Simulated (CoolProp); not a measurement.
The fluid at 298.15 K and 1.38 MPa expands adiabatically to 0.103 MPa with isentropic efficiency 0.9. The same conditions are run with several fluids, on thermodynamics alone (safety and materials aside).

Computed with CoolProp (reference Helmholtz-energy equation of state of each fluid (CH3F (R41): Lemmon 2006; fluorine: de Reuck 1990; CHF3 (R23): Penoncello 2003; nitrous oxide: Lemmon 2006)).

Task: Rank CH3F (R41), fluorine, CHF3 (R23), nitrous oxide by work (kJ/kg), highest first.

Result: CH3F (R41) (118), fluorine (108), nitrous oxide (93.8), CHF3 (R23) (60.5)

```csv
fluid,final temperature (K),final phase,final density (kg/m³)
CH3F (R41),195.1,"two-phase, vapour fraction 0.934",2.42
fluorine,159.9,gas,2.96
CHF3 (R23),191.4,"two-phase, vapour fraction 0.997",4.75
nitrous oxide,185.0,"two-phase, vapour fraction 0.966",3.14
```
